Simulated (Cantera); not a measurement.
Charge: 1 mol (CH3)2SiCl2, 0.95 mol C3H8, a varied amount of H2, at 13.3 mbar.

Equilibrium computed with Cantera from the NASA thermochemical tables; the gas is ideal and each condensed phase is pure. Candidate condensed phases: C, C6H6, C7H8, C8H18, Si, SiC; 109 gas species. The feed counts by its element totals alone. The tables' values for SiCl3 are old estimates. Rates play no part.

Stable condensed phases, one row left out:

```
T in K \ n(H2) in mol
          10  17  28  47  78 130 210 350 590 970
   2348    A   A   A   B   B   B   B   B   C   C
   2248    A   A   A   A   A   B   B   B   B   C
   2148    A   A   A   A   A   A   A   A   B   B
   1948    A   A   A   A   A   A   A   A   A   A
   1848    A   A   A   A   A   A   A   A   A   A
   1748    A   A   A   A   A   A   A   A   A   A
   1648    A   A   A   A   A   A   A   A   A   A
   1548    A   A   A   A   A   A   A   A   A   A
   1448    A   A   A   A   A   A   A   A   A   A
   1348    A   A   A   A   A   A   A   A   A   A
   1248    A   A   A   A   A   A   A   A   A   A
```

A: C + SiC; B: C; C: gas only.

**Question.** Give the row for 2048 K.

**Answer.** 10: C + SiC; 17: C + SiC; 28: C + SiC; 47: C + SiC; 78: C + SiC; 130: C + SiC; 210: C + SiC; 350: C + SiC; 590: C + SiC; 970: C + SiC.
